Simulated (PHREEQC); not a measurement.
Part of a PHREEQC output (ion-association model, wateq4f.dat) (species under 1e-09 mol/kgw left out):

```
Initial solution 1.

-----------------------------Solution composition------------------------------

	Elements           Molality       Moles

	Cl                2.438e-01   2.438e-01
	K                 2.400e-01   2.400e-01
	N(5)              1.800e-01   1.800e-01
	Ni                1.900e-03   1.900e-03

----------------------------Description of solution----------------------------

                                       pH  =   0.858      Charge balance
                                       pe  =   4.000
                        Activity of water  =   0.986
                 Ionic strength (mol/kgw)  =   4.249e-01
                       Mass of water (kg)  =   1.000e+00
                 Total alkalinity (eq/kg)  =  -1.800e-01
                       Temperature (°C)  =  20.00
                  Electrical balance (eq)  =   5.320e-14
 Percent error, 100*(Cat-|An|)/(Cat+|An|)  =   0.00
                               Iterations  =   7
                                  Total H  = 1.111924e+02
                                  Total O  = 5.604622e+01

----------------------------Distribution of species----------------------------

                                               Log       Log       Log    mole V
   Species          Molality    Activity  Molality  Activity     Gamma  cm³/mol

   H+              1.800e-01   1.388e-01    -0.745    -0.858    -0.113      0.00
   H2O             5.551e+01   9.856e-01     1.744    -0.006     0.000     18.05
Cl            2.438e-01
   Cl-             2.434e-01   1.600e-01    -0.614    -0.796    -0.182     (0)
   NiCl+           2.463e-04   1.804e-04    -3.609    -3.744    -0.135     (0)
   NiCl2           9.502e-05   1.048e-04    -4.022    -3.980     0.042     (0)
K             2.400e-01
   K+              2.400e-01   1.577e-01    -0.620    -0.802    -0.182     (0)
N(5)          1.800e-01
   NO3-            1.800e-01   1.133e-01    -0.745    -0.946    -0.201     (0)
Ni            1.900e-03
   Ni+2            1.559e-03   4.491e-04    -2.807    -3.348    -0.540     (0)
   NiCl+           2.463e-04   1.804e-04    -3.609    -3.744    -0.135     (0)
   NiCl2           9.502e-05   1.048e-04    -4.022    -3.980     0.042     (0)

------------------------------Saturation indices-------------------------------

  Phase               SI** log IAP   log K(293 K,   1 atm)

  Bunsenite       -14.39     -1.64   12.75  NiO
  H2(g)            -9.72    -12.84   -3.13  H2
  H2O(g)           -1.65     -0.01    1.64  H2O
  Ni(OH)2         -12.06     -1.65   10.42  Ni(OH)2
  O2(g)           -65.49    -68.35   -2.85  O2

**For a gas, SI = log10(fugacity). Fugacity = pressure * phi / 1 atm.
  For ideal gases, phi = 1.
```

### Question
What share of the Ni does its main species hold, and what mean charge does dissolved Ni carry?

### Answer
Ni+2 holds 82 % of the Ni; over all its species the charge per Ni is 1.77.

No solid was allowed to form. Rows of some solids may be left out of the saturation table. The pe isn't typed and stays at its default of 4, so the indices of metals, sulfur and redox gases mean little.
